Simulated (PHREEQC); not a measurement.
Consider water at 45 °C with 110 mmol/kgw CaCl2, 0.42 mmol/kgw Na2SO4 and 2.4 mmol/kgw KCl. Closed to the air; pH follows from the charge balance.

The numbers come from PHREEQC with the ion-association model, phreeqc.dat.

### Question
Give the saturation index SI = log(IAP/K) of Halite (NaCl), Sylvite (KCl), Gypsum (CaSO4:2H2O), before anything precipitates. Which could form?

### Answer
Halite -5.63; Sylvite -4.62; Gypsum -1.30. All of them are undersaturated.

Away from 25 °C the constants follow the database's enthalpies or fits; those with neither stay at their 25 °C values.
